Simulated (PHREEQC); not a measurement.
# Spent oxide etchant

Make-up at 70 °C: 1.3 mmol/kgw HF, 4.7 mmol/kgw H2SiF6 and 3.6 mmol/kgw H3BO3. Closed to the air; pH follows from the charge balance.

The numbers come from PHREEQC with the ion-association model, phreeqc.dat.

Problem. Give the saturation index SI = log(IAP/K) of Quartz (SiO2), Chalcedony (SiO2), SiO2(a) (SiO2), before anything precipitates. Which could form?

Solution. Quartz +0.86; Chalcedony +0.55; SiO2(a) -0.16. Supersaturated: Quartz, Chalcedony. (pH 2.23.)

Away from 25 °C the constants follow the database's enthalpies or fits; those with neither stay at their 25 °C values. SiF6-2 is the database's only silicon fluoride. Real BF4- forms and hydrolyses slowly; the run takes it at equilibrium.
